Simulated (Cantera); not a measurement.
A perfectly stirred reactor is fed with 5.13 % C2H6, 20.0 % O2, 74.9 % N2, equivalence ratio 0.90, at 1.00 bar; it is adiabatic with a 575 K inlet, and is followed from long to short residence time, starting on the burning branch (τ in s: 0.06, 0.024, 0.0096, 0.0038, 0.0015, 0.00061, 0.00025, 9.9e-05, 3.9e-05).

Model: GRI-Mech 3.0 (53 species, 325 reactions), integrated in Cantera.

**Question.** Predict: blow-out, bracketed by the residence times tried; x(C2H6) at τ = 60.0 ms; x(O2) at τ = 60.0 ms; x(HCO) at τ = 60.0 ms; x(HO2) at τ = 60.0 ms; x(NO) at τ = 60.0 ms; x(C2H6) at τ = 1.50 ms; x(O2) at τ = 1.50 ms; x(HCO) at τ = 1.50 ms; x(HO2) at τ = 1.50 ms; x(NO) at τ = 1.50 ms.

**Answer.** 
```
Property                                                                      Result
------------------------------------------------  ----------------------------------
blow-out, bracketed by the residence times tried  burning at 99.0 µs, out at 39.0 µs
x(C2H6) at τ = 60.0 ms                                                       2.28e-7
x(O2) at τ = 60.0 ms                                                          0.0225
x(HCO) at τ = 60.0 ms                                                        3.53e-8
x(HO2) at τ = 60.0 ms                                                        1.98e-6
x(NO) at τ = 60.0 ms                                                         0.00235
x(C2H6) at τ = 1.50 ms                                                       7.32e-6
x(O2) at τ = 1.50 ms                                                          0.0305
x(HCO) at τ = 1.50 ms                                                        1.32e-6
x(HO2) at τ = 1.50 ms                                                        4.44e-6
x(NO) at τ = 1.50 ms                                                        0.000217
```
